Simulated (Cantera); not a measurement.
A closed system holds: 1 mol CHF3, 0.024 mol CH4, 2.1 mol H2, held at 2023.15 K and 0.650 bar.

These are equilibrium values from Cantera (NASA tables, ideal gas, pure condensed phases), not measurements of a reactor. Candidate condensed phases: C, C6H6, C7H8, C8H18; 95 gas species. Equilibrium is a limit: real reactors are often held back by kinetics, nucleation or transport.

Base state: HF 0.723, H2 0.276, H 0.00124, C2H2 (acetylene) 0.000247, CH4 1.97e-5 (mole fractions); condensed: C(graphite).

Question: What changes in the equilibrium state with this change: temperature from 2023.15 K to 2098.15 K?

Answer: 
```tsv
species	before	after
HF	0.723	0.723
H2	0.276	0.275
H	0.00124	0.00200
C2H2 (acetylene)	0.000247	0.000393
CH4	1.97e-5	1.63e-5
C(graphite), mol	1.02	1.02
```
